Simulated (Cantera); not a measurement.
What does this Cantera script print?

```python
import numpy as np
import cantera as ct

gas = ct.Solution("gri30.yaml")
gas.TPX = 1073, 1000000, {'C2H6': 0.026, 'O2': 0.053, 'N2': 1}
reactor = ct.IdealGasConstPressureReactor(gas, energy="off", clone=False)
net = ct.ReactorNet([reactor])
net.rtol, net.atol = 1e-08, 1e-18
show = ['C2H6', 'O2', 'CH2CO', 'NO2', 'HCO', 'N2O']
times = np.geomspace(6e-05, 70, 9)

steps = ct.SolutionArray(gas, extra=["t"])
rows = []
print(f"{'t/s':>10s}{'T/K':>9s}{'P/Pa':>11s}" + "".join(f"{s:>11s}" for s in show))
for t in times:
    while net.time < t:
        t_next = net.step()
        steps.append(gas.state, t=t_next)
    rows.append([np.interp(t, steps.t, y) for y in (steps.T, steps.P, *steps(*show).X.T)])
    print(f"{t:10.3e}{rows[-1][0]:9.1f}{rows[-1][1]:11.4g}" + "".join(f"{x:11.3e}" for x in rows[-1][2:]))
rate = np.gradient(steps.T, steps.t)
print("integrator steps:", len(steps.t))
if steps.T.max() > steps.T[0] + 200:
    print(f"time of steepest temperature rise: {steps.t[rate.argmax()]:.4e} s")
gas.TPX = 1073, 1000000, {'C2H6': 0.026, 'O2': 0.053, 'N2': 1}
gas.equilibrate("TP")
print(f"equilibrium (TP): T = {gas.T:.1f} K  " + "  ".join(f"{s} {gas[s].X[0]:.3e}" for s in show))
```

Result:

```
       t/s      T/K       P/Pa       C2H6         O2      CH2CO        NO2        HCO        N2O
 6.000e-05   1073.0      1e+06  2.410e-02  4.912e-02  3.781e-15  3.571e-26  9.815e-17  8.044e-15
 3.440e-04   1073.0      1e+06  2.410e-02  4.912e-02  4.815e-13  4.003e-23  1.962e-15  5.953e-13
 1.972e-03   1073.0      1e+06  2.409e-02  4.912e-02  3.082e-11  3.622e-20  5.694e-14  2.179e-11
 1.130e-02   1073.0      1e+06  2.396e-02  4.905e-02  3.229e-08  7.818e-17  2.334e-12  5.480e-10
 6.481e-02   1073.0      1e+06  2.503e-04  3.754e-04  4.448e-04  6.770e-12  2.484e-09  2.435e-08
 3.715e-01   1073.0      1e+06  2.012e-04  5.791e-06  1.200e-04  6.826e-14  4.460e-11  2.295e-08
 2.130e+00   1073.0      1e+06  1.761e-04  1.644e-08  1.342e-05  2.362e-16  2.290e-11  1.691e-08
 1.221e+01   1073.0      1e+06  1.785e-04  5.754e-17  7.594e-08  6.746e-21  2.226e-11  3.056e-09
 7.000e+01   1073.0      1e+06  2.044e-04  1.782e-18  4.045e-08  4.233e-25  2.105e-11  1.595e-13
integrator steps: 3293
equilibrium (TP): T = 1073.0 K  C2H6 1.070e-11  O2 2.139e-20  CH2CO 3.810e-12  NO2 7.579e-25  HCO 4.019e-12  N2O 5.787e-18
```

Detailed kinetics in Cantera: GRI-Mech 3.0 (53 species, 325 reactions). The temperature is held fixed by assumption; the heat of reaction is taken as removed at once.
